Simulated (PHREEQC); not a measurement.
Make-up at 80 °C: 11 mmol/kgw H3PO4, 84 mmol/kgw HCl and 0.068 mmol/kgw H4SiO4. It is in equilibrium with CO2 at log p = -2 (atm). Otherwise closed; pH follows from the charge balance.

All values are PHREEQC results (ion-association model, wateq4f.dat), not measurements.

```csv
quantity,before,after
pH,1.16,3.05
ionic strength (mol/kgw),0.0848,0.000930
H3PO4 (mol/kgw),0.0102,1.99e-5
H2PO4- (mol/kgw),0.000757,9.01e-5
HPO4-2 (mol/kgw),1.92e-9,9.07e-9
HCO3- (mol/kgw),1.07e-9,6.71e-8
SI of Quartz (SiO2),-0.86,-2.87
```

### Question
What was changed between the two runs?
(A) temperature from 80 to 60 °C
(B) diluted 2-fold with water
(C) temperature from 80 to 65 °C
(D) diluted 100-fold with water
(E) temperature from 80 to 20 °C

### Answer
D, diluted 100-fold with water

This is a speciation only: nothing precipitates in the calculation. H3PO4, which wateq4f.dat lacks, is added to it with the constant of phreeqc.dat. Away from 25 °C the constants follow the database's enthalpies or fits; those with neither stay at their 25 °C values.
